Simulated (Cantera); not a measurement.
Input: 1 mol SiH₂Cl₂, a varied amount of C₃H₈, 1600 mol H₂, 0.0075 mol C₂H₂, equilibrated at 7.50 Torr.

Equilibrium computed with Cantera from the NASA thermochemical tables; the gas is ideal and each condensed phase is pure. Candidate condensed phases: C, C₆H₆, C₇H₈, C₈H₁₈, Si, SiC; 109 gas species. Mutual solubility and eutectic melting of coexisting phases are not modelled. The tables' values for SiCl₃ are old estimates. Equilibrium is a limit: real reactors are often held back by kinetics, nucleation or transport.

Stable condensed phases, one row left out:

```
T in °C \ n(C₃H₈) in mol
         0.013 0.017 0.023  0.03 0.039 0.051 0.068 0.089
   1702      A     A     A     A     A     A     B     B
   1652      B     B     B     B     B     B     B     B
   1602      B     B     B     B     B     B     B     B
   1552      C     C     C     B     B     B     B     B
   1452      C     C     C     C     C     C     C     C
   1402      C     C     C     C     C     C     C     C
   1352      C     C     C     C     C     C     C     C
   1302      C     C     C     C     C     C     C     C
   1252      C     C     C     C     C     C     C     C
   1202      C     C     C     C     C     C     C     C
   1152      C     C     C     C     C     C     C     C
```

A: gas only; B: SiC; C: Si + SiC.

**Question.** Give the row for 1502 °C.

**Answer.** 0.013: Si + SiC; 0.017: Si + SiC; 0.023: Si + SiC; 0.03: Si + SiC; 0.039: Si + SiC; 0.051: Si + SiC; 0.068: Si + SiC; 0.089: Si + SiC.
